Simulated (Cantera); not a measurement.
Input (Python, Cantera) and output of one run.

```python
import numpy as np
import cantera as ct

gas_names = [...]  # 136 gases of nasa_gas.yaml made of C, H, N, O
cond_names = """
    C(gr) C6H6(L) C7H8(L) C8H18(L),n-octa H2O(s) H2O(L)
""".split()


# ... load() reads the species with a 1 bar reference pressure and builds the phases ...
atoms = {
    'CO': {'C': 1, 'O': 1},
    'NH3': {'N': 1, 'H': 3},
}
top_T = {'C(gr)': 4500}  # K; cautious upper limits of use, not melting points


# ... equilibrate(T, P, feed) seeds the gas with the atoms and calls Mixture.equilibrate('TP', solver="vcs", rtol=1e-11, max_steps=5000) ...
results = []
feed = {'CO': 1, 'NH3': 0.018}  # mol
P = 1000  # Pa
for T in [1523, 1723, 1923, 2123, 2323, 2523, 2723, 2923]:
    mix = equilibrate(T, P, feed)
    results.append((T, P, feed, dict(zip(mix.species_names, mix.species_moles))))

top = {s: max(r[3][s] / sum(r[3][g] for g in gas_names) for r in results) for s in gas_names}
cols = sorted((s for s in top if top[s] > 0.0001), key=lambda s: -top[s])[:8]
seen = [c for c in cond_names if any(r[3].get(c, 0) > 1e-12 for r in results)]
print("log10 of partial pressures in bar; condensed amounts in mol")
print(f"{'T/K':>10s}" + "".join(f"{s[:9]:>10s}" for s in cols + seen))
for T, P, feed, n in results:
    ng = sum(n[g] for g in gas_names)
    print(f"{T:10.4g}" + "".join(f"{np.log10(max(n[s] / ng * P / 1e5, 1e-99)):10.3f}" for s in cols)
          + "".join(f"{n.get(c, 0):10.4g}" for c in seen))
```

Output:

```
log10 of partial pressures in bar; condensed amounts in mol
       T/K        CO         H        H2        N2
      1523    -2.015    -6.428    -3.584    -4.061
      1723    -2.015    -5.532    -3.587    -4.061
      1923    -2.016    -4.824    -3.597    -4.062
      2123    -2.017    -4.262    -3.634    -4.062
      2323    -2.019    -3.830    -3.734    -4.065
      2523    -2.022    -3.534    -3.956    -4.068
      2723    -2.025    -3.378    -4.340    -4.071
      2923    -2.026    -3.320    -4.826    -4.072
```

Method: chemical equilibrium by Gibbs-energy minimisation in Cantera with the NASA 1993 tables (ideal gas, pure condensed phases).
